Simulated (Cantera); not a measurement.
Feed: 1 mol CCl4, 0.15 mol CH4, held at 1.00 bar.

Cantera equilibrium calculation (NASA polynomials, part measured and part estimated; ideal gas, pure solids and liquids). Candidate condensed phases: C, C6H6, C7H8, C8H18; 91 gas species. Rates play no part.

Task: At 1825 K, list the 5 most abundant gas species with their mole fractions, and the condensed phases.

Result: Cl2 0.517, Cl 0.255, HCl 0.228, C2Cl2 9.97e-5, CCl3 1.66e-5. Condensed: C(graphite).
